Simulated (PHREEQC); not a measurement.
**Brine: speciation**

Solution (25 °C): 0.75 mol/kgw Li2SO4, 0.09 mol/kgw Na2SO4 and 1.1 mol/kgw KBr. Closed to the air; pH follows from the charge balance.

Equilibrium calculation in PHREEQC: Pitzer model, pitzer.dat.

Give the saturation index SI = log(IAP/K) of Glaserite (NaK3(SO4)2), Thenardite (Na2SO4), Mirabilite (Na2SO4:10H2O), Arcanite (K2SO4), before anything precipitates. Which could form?

Glaserite -0.95; Thenardite -3.19; Mirabilite -2.59; Arcanite -0.13. All of them are undersaturated.
